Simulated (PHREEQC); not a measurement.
Synthetic water in mg/kgw, 70 °C, pH 7.21:

```csv
constituent,mg/kgw
Na,1810
K,9.69
Ca,67
Mg,449
Cl,3610
S(6) as SO4,607
Alkalinity as HCO3,35.2
Sr,2.42
```

Cl is adjusted to close the charge balance.
Valence states are taken as typed.

Equilibrium calculation in PHREEQC: Pitzer model, pitzer.dat.

```json
[
 {"quantity": "ionic strength (mol/kgw)", "before": "0.146", "after": "0.146"},
 {"quantity": "HCO3- (mol/kgw)", "before": "0.000555", "after": "0.000551"},
 {"quantity": "CO2 (mol/kgw)", "before": "4.94e-5", "after": "5.02e-5"},
 {"quantity": "MgOH+ (mol/kgw)", "before": "4.96e-6", "after": "6.78e-6"},
 {"quantity": "MgCO3 (mol/kgw)", "before": "4.46e-6", "after": "4.71e-6"},
 {"quantity": "CO3-2 (mol/kgw)", "before": "2.23e-6", "after": "2.25e-6"},
 {"quantity": "SI of Celestite (SrSO4)", "before": "-1.08", "after": "-1.06"}
]
```

### Question
What was changed between the two runs?
A. Alkalinity from 35.2 to 70.4 mg/kgw
B. temperature from 70 to 75 °C at the same typed pH
C. pH from 7.21 to 8.21 at the same alkalinity

### Answer
B, temperature from 70 to 75 °C at the same typed pH

No solid was allowed to form. At this temperature some constants are extrapolated from 25 °C, and those without enthalpy data are left unchanged.
